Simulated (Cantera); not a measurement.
Input: 1 mol TEOS, 0.63 mol O3, 3.9 mol N2, 0.13 mol O2.

These are equilibrium values from Cantera (NASA tables, ideal gas, pure condensed phases), not measurements of a reactor. Candidate condensed phases: C, C6H6, C7H8, C8H18, H2O, Si, SiC, SiO2, Si2N2O, Si3N4; 151 gas species. The feed counts by its element totals alone. N2 is the only nitrogen source here; it is nearly inert below about 1500 K, so the nitride shown seldom forms there in practice. Mutual solubility and eutectic melting of coexisting phases are not modelled. The tables hold silica as quartz up to 1696 K and as liquid above; real silica turns to tridymite and cristobalite and melts near 1996 K. Kinetics and transport are ignored.

### Question
What condenses at these points (T in K, P in Pa): (875, 59); (1375, 2400); (1175, 29000); (1375, 5); (1275, 2400); (875, 2400); (1175, 29000)?

### Answer
```tsv
T (K)	P in Pa	condensed phases	Si condensed (%)
875	59	C + SiO2	100.0
1375	2400	C + Si2N2O	100.0
1175	29000	C + SiO2	100.0
1375	5	C + SiC	99.3
1275	2400	C + SiO2 + Si2N2O	100.0
875	2400	C + SiO2	100.0
1175	29000	C + SiO2	100.0
```
